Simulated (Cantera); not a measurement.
An isothermal, constant-pressure homogeneous reactor starts with 0.387 % C2H4, 0.258 % O2, 99.4 % N2, at 1598 K and 1.00 bar.

Cantera simulation using GRI-Mech 3.0 (53 species, 325 reactions); the numbers are that mechanism's predictions, not measurements. GRI-Mech 3.0 was tuned for natural gas; its chemistry of ethylene as a main component is partial and can be far from experiment. GRI-Mech 3.0 stops at C3 and has no aromatics, soot or wall deposition, so with more carbon than oxygen in the feed, carbon stays in small species such as C2H2 where larger ones or solid carbon would form.

One state of this run: x C2H4 = 1.24e-6; x O2 = 1.43e-6; x CO = 0.00313; x C2H2 = 0.00208; x H2O2 = <1e-12; x HCO = 1.71e-11; x CH2O = 1.26e-8. x: mole fraction; the columns are a selection and need not sum to one.

### Question
Which value of t (s) does it belong to?
A. 0.0809
B. 2.00e-5
C. 6.55e-5
D. 30.5

### Answer
A, 0.0809
